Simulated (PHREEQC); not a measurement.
PHREEQC input (ion-association model, wateq4f.dat):

```
SOLUTION_MASTER_SPECIES
  An  An-  0  An  62.0  # stands for a non-complexing anion
SOLUTION_SPECIES
  An- = An-
    -log_k 0
    -gamma 3.0 0
PHASES
  Fix_H+
    H+ = H+
    -log_k 0
SOLUTION 1
  temp 25
  units mmol/kgw
  pH 7 charge
  Cl 0.076
  Cd 0.038
  S(6) 0.0033
  Cu(2) 0.0033
  Na 1
  An 1
END
SELECTED_OUTPUT 1
  -reset false
  -pH true
  -pe true
  -ionic_strength true
  -water true
  -totals Cd Cl Cu Na S Cu(1) Cu(2) S(-2) S(6)
  -molalities Hfo_wOH Hfo_wOH2+ Hfo_wO- Hfo_sOH Hfo_sOH2+ Hfo_sO- Hfo_wSO4- Hfo_wOHSO4-2 Hfo_sOCd+ Hfo_wOCd+
    Hfo_sOCu+ Hfo_wOCu+
  -saturation_indices Cu(OH)2 Brochantite Antlerite Atacamite Cd(OH)2 CdOHCl Halite Mirabilite Chalcanthite
USER_PUNCH 1
  -headings sigma psi
  10 PUNCH EDL("sigma", "Hfo"), EDL("psi", "Hfo")
PRINT
  -reset false
USE solution 1
SURFACE 1
  Hfo_wOH 5.16854e-05 600 0.023
  Hfo_sOH 1.29213e-06
EQUILIBRIUM_PHASES 1
  Fix_H+ -3 HAn 10
    -force_equality true
  O2(g) -0.68 10
END
# ... the last block is repeated for the other 16 points of pH, with NaOH or the acid as the point needs
```

Selected output (columns that matter, 9 of 17 rows; pH added in front):

```
pH	mu	Cd	Cu	Na	S	si_Cu(OH)2	si_Brochantite	si_Antlerite	si_Atacamite	si_Cd(OH)2	si_CdOHCl	si_Halite	si_Mirabilite	si_Chalcanthite
3	0.002189	3.8e-05	3.2999e-06	0.001	5.2594e-10	-8.209	-29.023	-22.404	-13.621	-12.163	-9.1757	-8.7474	-14.338	-12.336
3.75	0.0013173	3.8e-05	3.2973e-06	0.001	1.4189e-09	-6.6911	-23.974	-18.873	-11.33	-10.644	-8.4018	-8.7378	-13.851	-11.841
4.5	0.0011609	3.7998e-05	3.2437e-06	0.001	1.2248e-08	-5.1943	-18.542	-14.938	-9.0859	-9.1395	-7.6467	-8.7358	-12.904	-10.899
5.25	0.0011297	3.797e-05	2.6032e-06	0.001	1.5625e-07	-3.7899	-13.316	-11.117	-7.0267	-7.639	-6.896	-8.7354	-11.796	-9.8868
6	0.0011195	3.784e-05	9.8714e-07	0.001	1.2203e-06	-2.7214	-9.6494	-8.518	-5.6398	-6.1403	-6.1472	-8.7352	-10.902	-9.4252
6.75	0.0011204	3.6978e-05	1.6138e-07	0.0010061	2.8645e-06	-2.2061	-8.7173	-8.1012	-5.359	-4.6506	-5.4075	-8.7326	-10.527	-10.039
7.5	0.0011178	3.2666e-05	1.44e-07	0.0010168	3.2596e-06	-1.8314	-8.6621	-8.4207	-5.3596	-3.2053	-4.712	-8.7278	-10.461	-11.108
8.25	0.0011095	2.2666e-05	7.1518e-07	0.0010389	3.2925e-06	-1.1075	-7.2607	-7.7433	-4.6613	-1.8687	-4.125	-8.718	-10.436	-11.878
9	0.0011096	1.4841e-05	2.5588e-06	0.0010641	3.2987e-06	-0.5521	-6.5378	-7.5757	-4.3004	-0.5801	-3.5863	-8.7074	-10.414	-12.822
```

The database's constant for dissolved Cu(OH)2 is higher than later reviews accept. The oxide is taken as insoluble; below pH 4 it would dissolve.
